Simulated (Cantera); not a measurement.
A perfectly stirred reactor is fed with C2H4 : O2 : N2 = 1 : 2.14 : 8.06 (molar parts), at 3080 Torr; it is adiabatic with a 398 K inlet, and is followed from long to short residence time, starting on the burning branch (τ in s: 0.15, 0.063, 0.026, 0.011, 0.0044, 0.0018, 0.00075, 0.00031, 0.00013, 5.3e-05, 2.2e-05, 9e-06).

Computed with Cantera and GRI-Mech 3.0 (53 species, 325 reactions). GRI-Mech 3.0 was tuned for natural gas; its chemistry of ethylene as a main component is partial and can be far from experiment.

Task: What does this change do: C2H4 1 to 1.3 parts?

Result: 
```
quantity                                                                      before                               after
------------------------------------------------  ----------------------------------  ----------------------------------
blow-out, bracketed by the residence times tried  burning at 22.0 µs, out at 9.00 µs  burning at 53.0 µs, out at 22.0 µs
x(C2H4) at τ = 0.150 s                                                       5.56e-7                             5.69e-6
x(O2) at τ = 0.150 s                                                         3.26e-5                             3.42e-5
x(CO2) at τ = 0.150 s                                                         0.0613                              0.0327
x(N2O) at τ = 0.150 s                                                        1.74e-8                             6.35e-9
x(H2O) at τ = 0.150 s                                                          0.127                              0.0965
x(C2H4) at τ = 0.750 ms                                                      3.22e-5                            0.000353
x(O2) at τ = 0.750 ms                                                       0.000932                             0.00240
x(CO2) at τ = 0.750 ms                                                        0.0605                              0.0397
x(N2O) at τ = 0.750 ms                                                       1.06e-7                             4.52e-8
x(H2O) at τ = 0.750 ms                                                         0.123                               0.113
```
